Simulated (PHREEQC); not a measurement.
NaOH is added in steps, without added water, to 1 kg of water holding 0.002 mol/kgw NaH2PO4, 0.015 mol/kgw Na2CO3 and 0.00024 mol/kgw KCl, at 25 °C. Oxygen alone is held at its pressure in air (log pO2 = -0.68). CO2 from the air is kept out. Precipitation was switched off in this run.

Base run: PHREEQC, ion-association model, wateq4f.dat. Each further column changes one thing. The table gives PO4-3 (mol/kgw).

```json
[
 {"NaOH added (mol)": "0", "base": "9.52e-5", "KCl from 0.00024 to 0.0024 mol/kgw": "9.60e-5", "KCl from 0.00024 to 0.00036 mol/kgw": "9.53e-5", "Na2CO3 from 0.015 to 0.03 mol/kgw": "0.000169", "solids may form": "9.52e-5"},
 {"NaOH added (mol)": "0.0015", "base": "0.000161", "KCl from 0.00024 to 0.0024 mol/kgw": "0.000163", "KCl from 0.00024 to 0.00036 mol/kgw": "0.000161", "Na2CO3 from 0.015 to 0.03 mol/kgw": "0.000245", "solids may form": "0.000161"},
 {"NaOH added (mol)": "0.003", "base": "0.000268", "KCl from 0.00024 to 0.0024 mol/kgw": "0.000270", "KCl from 0.00024 to 0.00036 mol/kgw": "0.000268", "Na2CO3 from 0.015 to 0.03 mol/kgw": "0.000352", "solids may form": "0.000268"},
 {"NaOH added (mol)": "0.0045", "base": "0.000398", "KCl from 0.00024 to 0.0024 mol/kgw": "0.000401", "KCl from 0.00024 to 0.00036 mol/kgw": "0.000399", "Na2CO3 from 0.015 to 0.03 mol/kgw": "0.000477", "solids may form": "0.000398"},
 {"NaOH added (mol)": "0.006", "base": "0.000529", "KCl from 0.00024 to 0.0024 mol/kgw": "0.000533", "KCl from 0.00024 to 0.00036 mol/kgw": "0.000529", "Na2CO3 from 0.015 to 0.03 mol/kgw": "0.000603", "solids may form": "0.000529"},
 {"NaOH added (mol)": "0.0075", "base": "0.000649", "KCl from 0.00024 to 0.0024 mol/kgw": "0.000653", "KCl from 0.00024 to 0.00036 mol/kgw": "0.000650", "Na2CO3 from 0.015 to 0.03 mol/kgw": "0.000721", "solids may form": "0.000649"},
 {"NaOH added (mol)": "0.0085", "base": "0.000722", "KCl from 0.00024 to 0.0024 mol/kgw": "0.000727", "KCl from 0.00024 to 0.00036 mol/kgw": "0.000722", "Na2CO3 from 0.015 to 0.03 mol/kgw": "0.000792", "solids may form": "0.000722"},
 {"NaOH added (mol)": "0.01", "base": "0.000821", "KCl from 0.00024 to 0.0024 mol/kgw": "0.000825", "KCl from 0.00024 to 0.00036 mol/kgw": "0.000821", "Na2CO3 from 0.015 to 0.03 mol/kgw": "0.000888", "solids may form": "0.000821"},
 {"NaOH added (mol)": "0.0115", "base": "0.000908", "KCl from 0.00024 to 0.0024 mol/kgw": "0.000912", "KCl from 0.00024 to 0.00036 mol/kgw": "0.000908", "Na2CO3 from 0.015 to 0.03 mol/kgw": "0.000973", "solids may form": "0.000908"},
 {"NaOH added (mol)": "0.013", "base": "0.000985", "KCl from 0.00024 to 0.0024 mol/kgw": "0.000989", "KCl from 0.00024 to 0.00036 mol/kgw": "0.000985", "Na2CO3 from 0.015 to 0.03 mol/kgw": "0.00105", "solids may form": "0.000985"},
 {"NaOH added (mol)": "0.0145", "base": "0.00105", "KCl from 0.00024 to 0.0024 mol/kgw": "0.00106", "KCl from 0.00024 to 0.00036 mol/kgw": "0.00105", "Na2CO3 from 0.015 to 0.03 mol/kgw": "0.00111", "solids may form": "0.00105"},
 {"NaOH added (mol)": "0.016", "base": "0.00111", "KCl from 0.00024 to 0.0024 mol/kgw": "0.00112", "KCl from 0.00024 to 0.00036 mol/kgw": "0.00111", "Na2CO3 from 0.015 to 0.03 mol/kgw": "0.00117", "solids may form": "0.00111"}
]
```

H3PO4, which wateq4f.dat lacks, is added to it with the constant of phreeqc.dat. Solids allowed in the column 'solids may form': Halite, Nahcolite, Natron.
